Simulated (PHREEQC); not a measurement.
HCl is added in steps, without added water, to 1 kg of water holding 0.0011 mol HNO3, 0.00043 mol CuSO4 and 0.0023 mol MnSO4, at 25 °C. The system is closed to oxygen. CO2 from the air is kept out. No solid was allowed to form.

Base run: PHREEQC, ion-association model, wateq4f.dat. Each further column changes one thing. The table gives HSO4- (mol/kgw).

```json
[
 {"HCl added (mol)": "0", "base": "0.000138", "temperature from 25 to 5 °C": "[?]", "CuSO4 replaced by CaSO4 at the same molality": "0.000138", "CuSO4 left out": "0.000122", "solids may form": "0.000138"},
 {"HCl added (mol)": "0.0012", "base": "0.000271", "temperature from 25 to 5 °C": "[?]", "CuSO4 replaced by CaSO4 at the same molality": "0.000271", "CuSO4 left out": "0.000240", "solids may form": "0.000271"},
 {"HCl added (mol)": "0.0024", "base": "0.000391", "temperature from 25 to 5 °C": "0.000296", "CuSO4 replaced by CaSO4 at the same molality": "0.000391", "CuSO4 left out": "0.000345", "solids may form": "0.000391"},
 {"HCl added (mol)": "0.0036", "base": "0.000499", "temperature from 25 to 5 °C": "[?]", "CuSO4 replaced by CaSO4 at the same molality": "0.000499", "CuSO4 left out": "0.000438", "solids may form": "0.000499"},
 {"HCl added (mol)": "0.0048", "base": "0.000596", "temperature from 25 to 5 °C": "0.000459", "CuSO4 replaced by CaSO4 at the same molality": "0.000595", "CuSO4 left out": "0.000522", "solids may form": "0.000596"},
 {"HCl added (mol)": "0.006", "base": "0.000684", "temperature from 25 to 5 °C": "[?]", "CuSO4 replaced by CaSO4 at the same molality": "0.000683", "CuSO4 left out": "0.000597", "solids may form": "0.000684"},
 {"HCl added (mol)": "0.0072", "base": "0.000764", "temperature from 25 to 5 °C": "0.000597", "CuSO4 replaced by CaSO4 at the same molality": "0.000764", "CuSO4 left out": "0.000666", "solids may form": "0.000764"},
 {"HCl added (mol)": "0.0084", "base": "0.000837", "temperature from 25 to 5 °C": "[?]", "CuSO4 replaced by CaSO4 at the same molality": "0.000837", "CuSO4 left out": "0.000728", "solids may form": "0.000837"},
 {"HCl added (mol)": "0.0096", "base": "0.000905", "temperature from 25 to 5 °C": "[?]", "CuSO4 replaced by CaSO4 at the same molality": "0.000904", "CuSO4 left out": "0.000785", "solids may form": "0.000905"},
 {"HCl added (mol)": "0.0108", "base": "0.000967", "temperature from 25 to 5 °C": "[?]", "CuSO4 replaced by CaSO4 at the same molality": "0.000966", "CuSO4 left out": "0.000838", "solids may form": "0.000967"},
 {"HCl added (mol)": "0.012", "base": "0.00102", "temperature from 25 to 5 °C": "0.000821", "CuSO4 replaced by CaSO4 at the same molality": "0.00102", "CuSO4 left out": "0.000886", "solids may form": "0.00102"}
]
```

Problem. Fill in the missing entries.

Solution. 
- 0, temperature from 25 to 5 °C: 0.000102
- 0.0012, temperature from 25 to 5 °C: 0.000203
- 0.0036, temperature from 25 to 5 °C: 0.000381
- 0.006, temperature from 25 to 5 °C: 0.000530
- 0.0084, temperature from 25 to 5 °C: 0.000659
- 0.0096, temperature from 25 to 5 °C: 0.000717
- 0.0108, temperature from 25 to 5 °C: 0.000771

 Constants without temperature data keep their 25 °C values here. Solids allowed in the column 'solids may form': Pyrochroite, Tenorite, Brochantite, Antlerite, Atacamite, Cu2(OH)3NO3, Chalcanthite.
